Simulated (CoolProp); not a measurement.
A single-stage vapour-compression cycle with the fluid: evaporating at 233.15 K (dew point), condensing at 279.15 K (bubble point), superheat 8 K, subcooling 0 K, compressor efficiency 0.6, no pressure losses. The same conditions are run with several fluids, on thermodynamics alone (safety and materials aside).

The numbers come from the reference Helmholtz-energy equation of state of each fluid (R1234ze(E): Thol 2016; R1123: Akasaka 2020; R152A: Outcalt 1996; R407C: Lemmon 2003; R1234yf: Lemmon 2022; dimethyl ether: Wu 2011) in CoolProp. Blends and air are pseudo-pure fits.

### Question
Rank R1234ze(E), R1123, R152A, R407C, R1234yf, dimethyl ether by cooling COP, highest first.

### Answer
dimethyl ether (2.57), R152A (2.55), R1234ze(E) (2.50), R1234yf (2.45), R1123 (2.35), R407C (2.11)

```
fluid           pressure ratio  discharge temperature (K)  refrigerating effect (kJ/kg)  volumetric capacity (kJ/m³)
--------------  --------------  -------------------------  ----------------------------  ---------------------------
R1234ze(E)                7.31                      317.9                           154                          328
R1123                     4.77                      328.5                           151                         1780
R152A                     6.90                      350.7                           275                          438
R407C                     8.02                      353.9                           185                          705
R1234yf                   6.19                      311.1                           135                          491
dimethyl ether            6.59                      350.0                           388                          452
```
